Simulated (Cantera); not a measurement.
Mixture: CH3OH : O2 : N2 = 1 : 1.15 : 4.34 (molar parts), equivalence ratio 1.3, at 2400000 Pa, adiabatic and at constant volume. Ignition delay is the time to a rise of 400 K.

Detailed kinetics in Cantera: GRI-Mech 3.0 (53 species, 325 reactions). GRI-Mech 3.0 was tuned for natural gas; its chemistry of methanol as a main component is partial and can be far from experiment. The pressure lies above the range GRI-Mech 3.0 was tuned for (to about 10 atm).

Task: At T0 = 1275 K, what is the delay, and which 7 reactions control it most (d ln τ / d ln k, from doubling and halving each rate constant)?

Result: The delay is 0.226 ms.
```tsv
reaction	d ln τ / d ln k	faster rate
2 OH (+M) <=> H2O2 (+M)	-0.32	shortens it
CH2O + HO2 <=> H2O2 + HCO	-0.23	shortens it
CH3 + OH (+M) <=> CH3OH (+M)	-0.17	shortens it
CH2(S) + H2O (+M) <=> CH3OH (+M)	-0.15	shortens it
CH2O + O2 <=> HCO + HO2	-0.08	shortens it
H + O2 <=> O + OH	-0.06	shortens it
CH3OH + OH <=> CH3O + H2O	-0.05	shortens it
```
